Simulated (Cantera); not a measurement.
An adiabatic, constant-pressure homogeneous reactor starts with C2H4 : O2 : N2 = 1 : 1.5 : 16.5 (molar parts), equivalence ratio 2.0, at 1173 K and 0.227 atm. Integrator tolerance rtol = 1e-08.

Cantera simulation using GRI-Mech 3.0 (53 species, 325 reactions); the numbers are that mechanism's predictions, not measurements. GRI-Mech 3.0 was tuned for natural gas; its chemistry of ethylene as a main component is partial and can be far from experiment.

**Question.** What does this change do: pressure from 0.227 atm to 14.8 atm?

**Answer.** 
| quantity | before | after |
|---|---|---|
| time of steepest temperature rise | 1.64 ms | 2.77 ms |
| temperature at 0.400 s | 1887 K | 1888 K |
| equilibrium temperature | 1886 K | 1888 K |
| x(C2H4) at 0.400 s | 5.04e-8 (gas-phase equilibrium <1e-12) | <1e-12 (gas-phase equilibrium <1e-12) |
| x(O2) at 0.400 s | 1.54e-8 (gas-phase equilibrium 2.12e-8) | 3.36e-10 (gas-phase equilibrium 3.36e-10) |
| x(CH3) at 0.400 s | 7.94e-6 (gas-phase equilibrium <1e-12) | 3.82e-10 (gas-phase equilibrium 1.96e-10) |
| x(HCN) at 0.400 s | 6.02e-5 (gas-phase equilibrium 1.63e-8) | 2.72e-6 (gas-phase equilibrium 1.07e-6) |
| x(H2O) at 0.400 s | 0.0368 (gas-phase equilibrium 0.0365) | 0.0365 (gas-phase equilibrium 0.0365) |
| x(H2) at 0.400 s | 0.0603 (gas-phase equilibrium 0.0609) | 0.0610 (gas-phase equilibrium 0.0610) |
The pressure lies above the range GRI-Mech 3.0 was tuned for (to about 10 atm).

**Question.** What does this change do: initial temperature 1173 to 1523 K?

**Answer.** 
```tsv
quantity	before	after
time of steepest temperature rise	1.64 ms	0.171 ms
temperature at 0.400 s	1887 K	2203 K
equilibrium temperature	1886 K	2203 K
x(C2H4) at 0.400 s	5.04e-8 (gas-phase equilibrium <1e-12)	<1e-12 (gas-phase equilibrium <1e-12)
x(O2) at 0.400 s	1.54e-8 (gas-phase equilibrium 2.12e-8)	2.50e-6 (gas-phase equilibrium 2.51e-6)
x(CH3) at 0.400 s	7.94e-6 (gas-phase equilibrium <1e-12)	<1e-12 (gas-phase equilibrium <1e-12)
x(HCN) at 0.400 s	6.02e-5 (gas-phase equilibrium 1.63e-8)	2.14e-8 (gas-phase equilibrium 1.42e-8)
x(H2O) at 0.400 s	0.0368 (gas-phase equilibrium 0.0365)	0.0377 (gas-phase equilibrium 0.0377)
x(H2) at 0.400 s	0.0603 (gas-phase equilibrium 0.0609)	0.0581 (gas-phase equilibrium 0.0581)
```
